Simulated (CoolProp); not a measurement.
A single-stage vapour-compression cycle with R1234yf: evaporating at 212.15 K (dew point), condensing at 251.15 K (bubble point), superheat 10 K, subcooling 0 K, compressor efficiency 0.75, no pressure losses. Each further row changes one setting.

Computed with CoolProp (reference Helmholtz-energy equation of state, Lemmon 2022).

```tsv
case	cooling COP	pressure ratio	discharge temperature (K)	refrigerating effect (kJ/kg)	volumetric capacity (kJ/m³)
as stated	…	7.02	281.3	158	195
evaporating temperature 217.15 K	4.18	…	277.7	161	…
condensing temperature 246.15 K	4.09	5.69	274.8	164	203
subcooling 5 K	3.62	7.02	281.3	164	203
superheat 20 K	3.49	7.02	…	…	195
compressor efficiency 0.65	…	7.02	289.2	158	195
```

### Question
Complete the blanks.

### Answer

- as stated, cooling COP: 3.48
- evaporating temperature 217.15 K, pressure ratio: 5.22
- evaporating temperature 217.15 K, volumetric capacity (kJ/m³): 263
- superheat 20 K, discharge temperature (K): 292.1
- superheat 20 K, refrigerating effect (kJ/kg): 165
- compressor efficiency 0.65, cooling COP: 3.02
